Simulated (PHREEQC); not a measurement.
PHREEQC input (ion-association model, wateq4f.dat):

```
SOLUTION 1
  temp 40
  units mmol/kgw
  pH 7 charge
  N(5) 5
  Cu(2) 2.5
  B 26
END
```

Output:

```
Initial solution 1.

-----------------------------Solution composition------------------------------

	Elements           Molality       Moles

	B                 2.600e-02   2.600e-02
	Cu(2)             2.500e-03   2.500e-03
	N(5)              5.000e-03   5.000e-03

----------------------------Description of solution----------------------------

                                       pH  =   4.900      Charge balance
                                       pe  =   4.000
                        Activity of water  =   0.999
                 Ionic strength (mol/kgw)  =   7.495e-03
                       Mass of water (kg)  =   1.000e+00
                 Total alkalinity (eq/kg)  =   1.474e-14
                       Temperature (°C)  =  40.00
                  Electrical balance (eq)  =   2.686e-14
 Percent error, 100*(Cat-|An|)/(Cat+|An|)  =   0.00
                               Iterations  =  11
                                  Total H  = 1.110905e+02
                                  Total O  = 5.559923e+01

----------------------------Distribution of species----------------------------

                                               Log       Log       Log    mole V
   Species          Molality    Activity  Molality  Activity     Gamma  cm³/mol

   H+              1.370e-05   1.260e-05    -4.863    -4.900    -0.036      0.00
   OH-             2.497e-09   2.271e-09    -8.603    -8.644    -0.041     (0)
   H2O             5.551e+01   9.994e-01     1.744    -0.000     0.000     18.16
B             2.600e-02
   H3BO3           2.600e-02   2.604e-02    -1.585    -1.584     0.001     (0)
   H2BO3-          1.701e-06   1.543e-06    -5.769    -5.812    -0.042     (0)
Cu(2)         2.500e-03
   Cu+2            2.488e-03   1.742e-03    -2.604    -2.759    -0.155     (0)
   Cu2(OH)2+2      5.009e-06   3.447e-06    -5.300    -5.463    -0.162     (0)
   CuOH+           1.517e-06   1.381e-06    -5.819    -5.860    -0.041     (0)
   Cu(OH)2         2.284e-07   2.288e-07    -6.641    -6.640     0.001     (0)
   Cu(OH)3-        1.201e-15   1.093e-15   -14.921   -14.961    -0.041     (0)
   Cu(OH)4-2       2.514e-23   1.730e-23   -22.600   -22.762    -0.162     (0)
H(0)          1.948e-21
   H2              9.738e-22   9.755e-22   -21.012   -21.011     0.001     (0)
N(5)          5.000e-03
   NO3-            5.000e-03   4.541e-03    -2.301    -2.343    -0.042     (0)
O(0)          0.000e+00
   O2              0.000e+00   0.000e+00   -45.751   -45.750     0.001     (0)

------------------------------Saturation indices-------------------------------

  Phase               SI** log IAP   log K(313 K,   1 atm)

  Cu(OH)2          -1.07      7.04    8.10  Cu(OH)2
  Cu2(OH)3NO3      -1.79      6.84    8.63  Cu2(OH)3NO3
  H2(g)           -17.80    -21.01   -3.21  H2
  H2O(g)           -1.14     -0.00    1.14  H2O
  O2(g)           -42.77    -45.75   -2.98  O2
  Tenorite         -0.05      7.04    7.08  CuO

**For a gas, SI = log10(fugacity). Fugacity = pressure * phi / 1 atm.
  For ideal gases, phi = 1.
```

Precipitation was switched off in this run. Constants without temperature data keep their 25 °C values here. Rows of some solids may be left out of the saturation table. The pe isn't typed and stays at its default of 4, so the indices of metals, sulfur and redox gases mean little. Solids whose constants lack an enthalpy keep their 25 °C log K in the table.
